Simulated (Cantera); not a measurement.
Feed: 1 mol TiN, 0.012 mol N2, held at 0.100 bar.

Equilibrium computed with Cantera from the NASA thermochemical tables; the gas is ideal and each condensed phase is pure. Candidate condensed phases: Ti, TiN; 10 gas species. Ions and electrons are included (thermal ionisation). TiN: taken at fixed stoichiometry. The numbers say what is thermodynamically allowed, not how fast it happens.

**Question.** Which condensed phases are stable at each of these points (T (K)): 2500, 2750, 3000, 3250, 3500, 3750, 4000, 4250, 4500, 4750, 5000?

**Answer.** 
```
T (K)  condensed phases  Ti condensed (%)
-----  ----------------  ----------------
2500             TiN(s)             100.0
2750             TiN(s)             100.0
3000             TiN(s)              99.4
3250           gas only               0.0
3500           gas only               0.0
3750           gas only               0.0
4000           gas only               0.0
4250           gas only               0.0
4500           gas only               0.0
4750           gas only               0.0
5000           gas only               0.0
```

From 2500 K to 3000 K the condensed part is TiN(s). From 3250 K to 5000 K nothing is condensed.
